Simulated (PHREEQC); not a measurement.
Part of a PHREEQC output (ion-association model, wateq4f.dat) (species under 1e-09 mol/kgw left out):

```
Initial solution 1.

-----------------------------Solution composition------------------------------

	Elements           Molality       Moles

	Al                3.400e-04   3.400e-04
	Cl                7.400e-02   7.400e-02
	Mg                1.200e-01   1.200e-01
	S(6)              1.205e-01   1.205e-01

----------------------------Description of solution----------------------------

                                       pH  =   1.523      Charge balance
                                       pe  =   4.000
                        Activity of water  =   0.995
                 Ionic strength (mol/kgw)  =   3.096e-01
                       Mass of water (kg)  =   1.000e+00
                 Total alkalinity (eq/kg)  =  -7.400e-02
                       Temperature (°C)  =  16.00
                  Electrical balance (eq)  =   1.517e-14
 Percent error, 100*(Cat-|An|)/(Cat+|An|)  =   0.00
                               Iterations  =  13
                                  Total H  = 1.110864e+02
                                  Total O  = 5.598826e+01

----------------------------Distribution of species----------------------------

                                               Log       Log       Log    mole V
   Species          Molality    Activity  Molality  Activity     Gamma  cm³/mol

   H+              3.833e-02   3.003e-02    -1.417    -1.523    -0.106      0.00
   H2O             5.551e+01   9.947e-01     1.744    -0.002     0.000     18.04
Al            3.400e-04
   AlSO4+          2.212e-04   1.553e-04    -3.655    -3.809    -0.154     (0)
   Al(SO4)2-       6.942e-05   4.872e-05    -4.159    -4.312    -0.154     (0)
   Al+3            4.807e-05   5.345e-06    -4.318    -5.272    -0.954     (0)
   AlHSO4+2        1.313e-06   3.860e-07    -5.882    -6.413    -0.532     (0)
   AlOH+2          3.549e-09   9.683e-10    -8.450    -9.014    -0.564     (0)
Cl            7.400e-02
   Cl-             7.400e-02   5.047e-02    -1.131    -1.297    -0.166     (0)
Mg            1.200e-01
   Mg+2            7.658e-02   2.438e-02    -1.116    -1.613    -0.497     (0)
   MgSO4           4.342e-02   4.663e-02    -1.362    -1.331     0.031     (0)
S(6)          1.205e-01
   MgSO4           4.342e-02   4.663e-02    -1.362    -1.331     0.031     (0)
   SO4-2           4.105e-02   1.036e-02    -1.387    -1.985    -0.598     (0)
   HSO4-           3.567e-02   2.504e-02    -1.448    -1.601    -0.154     (0)
   AlSO4+          2.212e-04   1.553e-04    -3.655    -3.809    -0.154     (0)
   Al(SO4)2-       6.942e-05   4.872e-05    -4.159    -4.312    -0.154     (0)
   AlHSO4+2        1.313e-06   3.860e-07    -5.882    -6.413    -0.532     (0)

------------------------------Saturation indices-------------------------------

  Phase               SI** log IAP   log K(289 K,   1 atm)

  Al(OH)3(a)      -12.12     -0.71   11.40  Al(OH)3
  Basaluminite    -30.57     -7.87   22.70  Al4(OH)10SO4
  Boehmite         -9.94     -0.71    9.23  AlOOH
  Brucite         -16.03      1.43   17.46  Mg(OH)2
  Diaspore         -8.15     -0.71    7.44  AlOOH
  Epsomite         -1.41     -3.61   -2.20  MgSO4:7H2O
  Gibbsite         -9.34     -0.71    8.63  Al(OH)3
  H2(g)           -11.05    -14.15   -3.11  H2
  H2O(g)           -1.75     -0.00    1.75  H2O
  Jurbanite        -2.51     -5.74   -3.23  AlOHSO4
  O2(g)           -64.25    -67.07   -2.82  O2

**For a gas, SI = log10(fugacity). Fugacity = pressure * phi / 1 atm.
  For ideal gases, phi = 1.
```

Q: What share of the Mg does its main species hold, and what mean charge does dissolved Mg carry?

A: Mg+2 holds 64 % of the Mg; over all its species the charge per Mg is 1.28.

No solid was allowed to form. Rows of some solids may be left out of the saturation table. The pe isn't typed and stays at its default of 4, so the indices of metals, sulfur and redox gases mean little. Solids whose constants lack an enthalpy keep their 25 °C log K in the table.
